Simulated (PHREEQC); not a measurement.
Part of a PHREEQC output (ion-association model, phreeqc.dat) (species under 1e-09 mol/kgw left out):

```
Initial solution 1.

-----------------------------Solution composition------------------------------

	Elements           Molality       Moles

	Cl                2.300e-03   2.300e-03
	S(6)              5.100e-03   5.100e-03
	Zn                5.100e-03   5.100e-03

----------------------------Description of solution----------------------------

                                       pH  =   2.778      Charge balance
                                       pe  =   4.000
    Specific Conductance (µS/cm,  31°C)  = 1805
                        Density (g/cm³)  =   0.99620
                               Volume (L)  =   1.00472
                        Activity of water  =   1.000
                 Ionic strength (mol/kgw)  =   1.698e-02
                       Mass of water (kg)  =   1.000e+00
                 Total alkalinity (eq/kg)  =  -2.300e-03
                       Temperature (°C)  =  31.00
                  Electrical balance (eq)  =   2.861e-11
 Percent error, 100*(Cat-|An|)/(Cat+|An|)  =   0.00
                               Iterations  =   6
                                  Total H  = 1.110147e+02
                                  Total O  = 5.552662e+01

----------------------------Distribution of species----------------------------

                                               Log       Log       Log    mole V
   Species          Molality    Activity  Molality  Activity     Gamma  cm³/mol

   H+              1.865e-03   1.668e-03    -2.729    -2.778    -0.048      0.00
   H2O             5.551e+01   9.998e-01     1.744    -0.000     0.000     18.10
Cl            2.300e-03
   Cl-             2.281e-03   1.997e-03    -2.642    -2.700    -0.058     18.30
   ZnCl+           1.853e-05   1.624e-05    -4.732    -4.790    -0.057     -8.46
   ZnCl2           3.463e-08   3.476e-08    -7.461    -7.459     0.002     91.24
S(6)          5.100e-03
   SO4-2           3.430e-03   2.058e-03    -2.465    -2.687    -0.222     15.55
   ZnSO4           1.172e-03   1.176e-03    -2.931    -2.929     0.002     20.83
   HSO4-           4.350e-04   3.816e-04    -3.362    -3.418    -0.057     40.73
   Zn(SO4)2-2      3.173e-05   1.881e-05    -4.499    -4.726    -0.227     -8.00
Zn            5.100e-03
   Zn+2            3.878e-03   2.330e-03    -2.411    -2.633    -0.221    -25.44
   ZnSO4           1.172e-03   1.176e-03    -2.931    -2.929     0.002     20.83
   Zn(SO4)2-2      3.173e-05   1.881e-05    -4.499    -4.726    -0.227     -8.00
   ZnCl+           1.853e-05   1.624e-05    -4.732    -4.790    -0.057     -8.46
   ZnCl2           3.463e-08   3.476e-08    -7.461    -7.459     0.002     91.24
   ZnOH+           2.727e-09   2.392e-09    -8.564    -8.621    -0.057     (0)

------------------------------Saturation indices-------------------------------

  Phase               SI** log IAP   log K(304 K,   1 atm)

  H2(g)           -13.62    -16.73   -3.11  H2
  H2O(g)           -1.35     -0.00    1.35  H2O
  O2(g)           -54.09    -57.02   -2.93  O2
  Zn(OH)2(e)       -8.58      2.92   11.50  Zn(OH)2

**For a gas, SI = log10(fugacity). Fugacity = pressure * phi / 1 atm.
  For ideal gases, phi = 1.
```

Q: What share of the S does its main species hold, and what mean charge does dissolved S carry?

A: SO4-2 holds 67 % of the S; over all its species the charge per S is -1.44.

No solid was allowed to form. Rows of some solids may be left out of the saturation table. The pe isn't typed and stays at its default of 4, so the indices of metals, sulfur and redox gases mean little.
